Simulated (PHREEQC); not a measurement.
PHREEQC input (ion-association model, phreeqc.dat):

```
SOLUTION 1
  temp 25
  pressure 500
  units mol/kgw
  pH 7 charge
  S(6) 0.04
  Zn 0.04
  Na 0.00023
  Cl 0.043
END
```

Output (species under 1e-12 mol/kgw left out):

```
Initial solution 1.

-----------------------------Solution composition------------------------------

	Elements           Molality       Moles

	Cl                4.300e-02   4.300e-02
	Na                2.300e-04   2.300e-04
	S(6)              4.000e-02   4.000e-02
	Zn                4.000e-02   4.000e-02

----------------------------Description of solution----------------------------

                                       pH  =   1.587      Charge balance
                                       pe  =   4.000
    Specific Conductance (µS/cm,  25°C)  = 16032
                        Density (g/cm³)  =   1.02591
                               Volume (L)  =   0.98257
                        Activity of water  =   0.998
                 Ionic strength (mol/kgw)  =   1.392e-01
                       Mass of water (kg)  =   1.000e+00
                 Total alkalinity (eq/kg)  =  -4.277e-02
                       Temperature (°C)  =  25.00
                           Pressure (atm)  = 500.00
                  Electrical balance (eq)  =   2.989e-14
 Percent error, 100*(Cat-|An|)/(Cat+|An|)  =   0.00
                               Iterations  =   9
                                  Total H  = 1.110552e+02
                                  Total O  = 5.566622e+01

----------------------------Distribution of species----------------------------

                                               Log       Log       Log    mole V
   Species          Molality    Activity  Molality  Activity     Gamma  cm³/mol

   H+              3.175e-02   2.590e-02    -1.498    -1.587    -0.088      0.00
   H2O             5.551e+01   9.976e-01     1.744    -0.001     0.000     17.68
Cl            4.300e-02
   Cl-             4.161e-02   3.111e-02    -1.381    -1.507    -0.126     18.65
   ZnCl+           1.370e-03   1.028e-03    -2.863    -2.988    -0.125    -12.15
   ZnCl2           4.630e-06   4.781e-06    -5.334    -5.320     0.014    101.94
   ZnCl3-          1.965e-06   1.475e-06    -5.707    -5.831    -0.125     13.76
   ZnCl4-2         7.166e-09   2.478e-09    -8.145    -8.606    -0.461    141.64
   ZnOHCl          5.280e-10   5.452e-10    -9.277    -9.263     0.014     (0)
Na            2.300e-04
   Na+             2.236e-04   1.726e-04    -3.650    -3.763    -0.113      0.34
   NaSO4-          6.379e-06   4.930e-06    -5.195    -5.307    -0.112     14.07
S(6)          4.000e-02
   SO4-2           1.667e-02   5.693e-03    -1.778    -2.245    -0.467     13.79
   HSO4-           1.102e-02   8.463e-03    -1.958    -2.072    -0.115     39.63
   ZnSO4           7.202e-03   7.436e-03    -2.143    -2.129     0.014     21.71
   Zn(SO4)2-2      2.550e-03   8.878e-04    -2.593    -3.052    -0.458    -10.97
   NaSO4-          6.379e-06   4.930e-06    -5.195    -5.307    -0.112     14.07
Zn            4.000e-02
   Zn+2            2.887e-02   9.985e-03    -1.540    -2.001    -0.461    -20.68
   ZnSO4           7.202e-03   7.436e-03    -2.143    -2.129     0.014     21.71
   Zn(SO4)2-2      2.550e-03   8.878e-04    -2.593    -3.052    -0.458    -10.97
   ZnCl+           1.370e-03   1.028e-03    -2.863    -2.988    -0.125    -12.15
   ZnCl2           4.630e-06   4.781e-06    -5.334    -5.320     0.014    101.94
   ZnCl3-          1.965e-06   1.475e-06    -5.707    -5.831    -0.125     13.76
   ZnCl4-2         7.166e-09   2.478e-09    -8.145    -8.606    -0.461    141.64
   ZnOHCl          5.280e-10   5.452e-10    -9.277    -9.263     0.014     (0)
   ZnOH+           5.164e-10   3.967e-10    -9.287    -9.402    -0.115     (0)

------------------------------Saturation indices-------------------------------

  Phase               SI** log IAP   log K(298 K, 500 atm)

  H2(g)           -11.22    -14.57   -3.35  H2
  H2O(g)           -1.35     -0.00    1.35  H2O
  Halite           -6.91     -5.27    1.64  NaCl
  O2(g)           -60.53    -63.69   -3.16  O2
  Zn(OH)2(e)      -10.20      1.17   11.37  Zn(OH)2

**For a gas, SI = log10(fugacity). Fugacity = pressure * phi / 1 atm.
  For ideal gases, phi = 1.
```

No solid was allowed to form. Species that the database lacks are ignored. Under pressure, the constants of complexes without a molar volume in the database are unreliable. Rows of some solids may be left out of the saturation table. The pe isn't typed and stays at its default of 4, so the indices of metals, sulfur and redox gases mean little. The printed conductance leaves out ions that have no diffusion coefficient in the database. Solids without a molar volume get a wrong pressure term in the table.
